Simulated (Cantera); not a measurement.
Input: 1 mol C3H8, 0.019 mol NH3, 0.31 mol N2, held at 2475 °C and 10000 Pa.

These are equilibrium values from Cantera (NASA tables, ideal gas, pure condensed phases), not measurements of a reactor. Candidate condensed phases: C, C6H6, C7H8, C8H18; 92 gas species. The numbers say what is thermodynamically allowed, not how fast it happens.

Base state: H2 0.716, H 0.182, N2 0.0526, HCN 0.0241, C2H2 (acetylene) 0.0200, HNC 0.00366, C2H 0.000587, CN 0.000486 (mole fractions); condensed: C(graphite).

Question: What changes in the equilibrium state with this change: pressure from 10000 Pa to 101000 Pa?

Answer: 
```tsv
species	before	after
H2	0.716	0.828
H	0.182	0.0614
N2	0.0526	0.0557
C2H2 (acetylene)	0.0200	0.0231
HCN	0.0241	0.0267
CH4	5.37e-6	7.28e-5
C2	1.59e-5	1.57e-6
C3	0.000164	1.62e-5
C(graphite), mol	2.66	2.65
```

Question: What changes in the equilibrium state with this change: C3H8 replaced by acetone?

Answer: 
```tsv
species	before	after
H2	0.716	0.535
CO	0	0.212
H	0.182	0.157
C2H2 (acetylene)	0.0200	0.0150
HCN	0.0241	0.0214
N2	0.0526	0.0551
CH3	2.31e-5	1.49e-5
C2H2 (vinylidene)	3.34e-5	2.49e-5
C4H2	0.000233	0.000174
CH2	1.29e-5	9.67e-6
C(graphite), mol	2.66	1.73
```
The feed counts by its element totals alone. Further candidate phases: H2O.
